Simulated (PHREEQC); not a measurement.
Part of a PHREEQC output (ion-association model, wateq4f.dat) (species under 1e-09 mol/kgw left out):

```
Initial solution 1.

-----------------------------Solution composition------------------------------

	Elements           Molality       Moles

	Cs                1.100e-02   1.100e-02
	F                 1.100e-02   1.100e-02
	I                 2.400e-02   2.400e-02
	K                 2.400e-02   2.400e-02
	S(6)              4.700e-03   4.700e-03

----------------------------Description of solution----------------------------

                                       pH  =   3.219      Charge balance
                                       pe  =   4.000
                        Activity of water  =   0.999
                 Ionic strength (mol/kgw)  =   3.849e-02
                       Mass of water (kg)  =   1.000e+00
                 Total alkalinity (eq/kg)  =  -9.400e-03
                       Temperature (°C)  =  92.00
                  Electrical balance (eq)  =  -5.655e-16
 Percent error, 100*(Cat-|An|)/(Cat+|An|)  =  -0.00
                               Iterations  =   8
                                  Total H  = 1.110218e+02
                                  Total O  = 5.552502e+01

----------------------------Distribution of species----------------------------

                                               Log       Log       Log    mole V
   Species          Molality    Activity  Molality  Activity     Gamma  cm³/mol

   H+              7.127e-04   6.038e-04    -3.147    -3.219    -0.072      0.00
   H2O             5.551e+01   9.987e-01     1.744    -0.001     0.000     18.69
Cs            1.100e-02
   Cs+             1.100e-02   8.948e-03    -1.959    -2.048    -0.090     (0)
F             1.100e-02
   HF              7.929e-03   8.000e-03    -2.101    -2.097     0.004     (0)
   F-              2.861e-03   2.307e-03    -2.544    -2.637    -0.093     (0)
   HF2-            9.382e-05   7.565e-05    -4.028    -4.121    -0.093     (0)
   H2F2            1.127e-05   1.137e-05    -4.948    -4.944     0.004     (0)
I             2.400e-02
   I-              2.400e-02   1.952e-02    -1.620    -1.709    -0.090     (0)
K             2.400e-02
   K+              2.336e-02   1.886e-02    -1.632    -1.724    -0.093     (0)
   KSO4-           6.422e-04   5.283e-04    -3.192    -3.277    -0.085     (0)
S(6)          4.700e-03
   SO4-2           3.416e-03   1.535e-03    -2.466    -2.814    -0.347     (0)
   KSO4-           6.422e-04   5.283e-04    -3.192    -3.277    -0.085     (0)
   HSO4-           6.419e-04   5.233e-04    -3.193    -3.281    -0.089     (0)

------------------------------Saturation indices-------------------------------

  Phase               SI** log IAP   log K(365 K,   1 atm)

  H2(g)           -14.44    -17.82   -3.39  H2
  H2O(g)           -0.10     -0.00    0.09  H2O
  O2(g)           -35.96    -39.08   -3.11  O2

**For a gas, SI = log10(fugacity). Fugacity = pressure * phi / 1 atm.
  For ideal gases, phi = 1.
```

Problem. What share of the S does its main species hold, and what mean charge does dissolved S carry?

Solution. SO4-2 holds 73 % of the S; over all its species the charge per S is -1.73.

This is a speciation only: nothing precipitates in the calculation. Species that the database lacks are ignored. Constants without temperature data keep their 25 °C values here. Rows of some solids may be left out of the saturation table. The pe isn't typed and stays at its default of 4, so the indices of metals, sulfur and redox gases mean little. Solids whose constants lack an enthalpy keep their 25 °C log K in the table.
